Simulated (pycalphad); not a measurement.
Mg-Y solution, phase LIQUID, at 1377 °C; mixing quantities and activities refer to the pure elements in the same phase at that temperature, stable or not. Over part of the range this solution is metastable.

Computed with pycalphad from the COST 507 light-alloy database (1999), at 1 atm. No gas phase is included, though pure Mg would boil below 1377 °C. The database dates from 1999; later assessments differ in places, in temperatures and in the compounds included.

```
x(Y)  ΔH mix (kJ/mol)  ΔG mix (kJ/mol)  excess S (J/mol/K)       a(Mg)        a(Y)
----  ---------------  ---------------  ------------------  ----------  ----------
0.02            -0.87            -1.97               -0.14       0.978     0.00220
0.05       (withheld)       (withheld)               -0.34  (withheld)  (withheld)
0.1             -3.71            -7.15               -0.62       0.865      0.0202
0.2             -5.97           -11.20               -1.00       0.693      0.0734
0.3             -7.03           -13.48               -1.17       0.525       0.170
0.4             -7.12           -14.39               -1.19       0.384       0.305
0.5             -6.45           -14.19               -1.08       0.276       0.458
0.6        (withheld)       (withheld)               -0.88  (withheld)  (withheld)
0.7             -3.80           -11.14               -0.63       0.139       0.730
0.8             -2.28            -8.52               -0.38      0.0952       0.828
0.9             -0.94            -5.14               -0.16      0.0543       0.912
0.95            -0.40            -3.02               -0.07      0.0304       0.954
0.98            -0.14            -1.45               -0.02      0.0133       0.981
```

### Question
Fill in the missing entries.

### Answer

- 0.05, ΔH mix (kJ/mol): -2.05
- 0.05, ΔG mix (kJ/mol): -4.21
- 0.05, a(Mg): 0.940
- 0.05, a(Y): 0.00701
- 0.6, ΔH mix (kJ/mol): -5.27
- 0.6, ΔG mix (kJ/mol): -13.05
- 0.6, a(Mg): 0.197
- 0.6, a(Y): 0.606
